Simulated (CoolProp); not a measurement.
The fluid at 293.15 K and 0.624 MPa is compressed adiabatically to 1.45 MPa with isentropic efficiency 0.6. The same conditions are run with several fluids, on thermodynamics alone (safety and materials aside).

The numbers come from the reference Helmholtz-energy equation of state of each fluid (R410A: Lemmon 2003; carbonyl sulfide: Lemmon 2006; CF4 (R14): Platzer 1990; CHF3 (R23): Penoncello 2003; R125: Lemmon 2005) in CoolProp. The equations of Platzer and Polt are older, rougher fits. Blends and air are pseudo-pure fits.

| fluid | work (kJ/kg) | final temperature (K) | final density (kg/m³) |
|---|---|---|---|
| R410A | 44.8 | 351.7 | ? |
| carbonyl sulfide | ? | 377.1 | ? |
| CF4 (R14) | ? | 350.6 | 45.0 |
| CHF3 (R23) | 49.3 | ? | 35.9 |
| R125 | 25.5 | 332.2 | 75.7 |

**Question.** Fill in the missing entries.

**Answer.** 
- R410A, final density (kg/m³): 40.4
- carbonyl sulfide, work (kJ/kg): 56.7
- carbonyl sulfide, final density (kg/m³): 30.3
- CF4 (R14), work (kJ/kg): 40.1
- CHF3 (R23), final temperature (K): 360.8
